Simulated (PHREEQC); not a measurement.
PHREEQC input (ion-association model, wateq4f.dat):

```
SOLUTION_SPECIES
  PO4-3 + 3H+ = H3PO4  # constants of phreeqc.dat
    -log_k 21.721
    -delta_h -10.1 kJ
SOLUTION 1
  temp 25
  units mol/kgw
  pH 7 charge
  P 0.011
  F 0.23
  As(5) 0.001
END
```

Output (species under 1e-12 mol/kgw left out):

```
Initial solution 1.

-----------------------------Solution composition------------------------------

	Elements           Molality       Moles

	As(5)             1.000e-03   1.000e-03
	F                 2.300e-01   2.300e-01
	P                 1.100e-02   1.100e-02

----------------------------Description of solution----------------------------

                                       pH  =   1.868      Charge balance
                                       pe  =   4.000
                        Activity of water  =   0.996
                 Ionic strength (mol/kgw)  =   1.507e-02
                       Mass of water (kg)  =   1.000e+00
                 Total alkalinity (eq/kg)  =  -2.420e-01
                       Temperature (°C)  =  25.00
                  Electrical balance (eq)  =   8.758e-16
 Percent error, 100*(Cat-|An|)/(Cat+|An|)  =   0.00
                               Iterations  =  10
                                  Total H  = 1.112784e+02
                                  Total O  = 5.555422e+01

----------------------------Distribution of species----------------------------

                                               Log       Log       Log    mole V
   Species          Molality    Activity  Molality  Activity     Gamma  cm³/mol

   H+              1.507e-02   1.355e-02    -1.822    -1.868    -0.046      0.00
   H2O             5.551e+01   9.964e-01     1.744    -0.002     0.000     18.07
As(5)         1.000e-03
   H3AsO4          7.044e-04   7.068e-04    -3.152    -3.151     0.002     (0)
   H2AsO4-         2.956e-04   2.614e-04    -3.529    -3.583    -0.053     (0)
   HAsO4-2         2.183e-09   1.334e-09    -8.661    -8.875    -0.214     (0)
F             2.300e-01
   HF              1.288e-01   1.293e-01    -0.890    -0.888     0.002     (0)
   H2F2            4.340e-02   4.355e-02    -1.363    -1.361     0.002     (0)
   F-              7.216e-03   6.359e-03    -2.142    -2.197    -0.055     (0)
   HF2-            3.579e-03   3.154e-03    -2.446    -2.501    -0.055     (0)
P             1.100e-02
   H3PO4           7.024e-03   7.049e-03    -2.153    -2.152     0.002     (0)
   H2PO4-          3.976e-03   3.532e-03    -2.401    -2.452    -0.051     (0)
   HPO4-2          2.614e-08   1.618e-08    -7.583    -7.791    -0.208     (0)

------------------------------Saturation indices-------------------------------

  Phase               SI** log IAP   log K(298 K,   1 atm)

  As2O5(cr)       -14.52     -6.30    8.23  As2O5
  H2(g)           -11.74    -14.89   -3.15  H2
  H2O(g)           -1.51     -0.00    1.51  H2O
  O2(g)           -59.72    -62.61   -2.89  O2

**For a gas, SI = log10(fugacity). Fugacity = pressure * phi / 1 atm.
  For ideal gases, phi = 1.
```

Precipitation was switched off in this run. wateq4f.dat counts part of the HF as a dimer, H2F2, which phreeqc.dat doesn't know; its constant is uncertain. H3PO4, which wateq4f.dat lacks, is added to it with the constant of phreeqc.dat. Rows of some solids may be left out of the saturation table. The pe isn't typed and stays at its default of 4, so the indices of metals, sulfur and redox gases mean little.
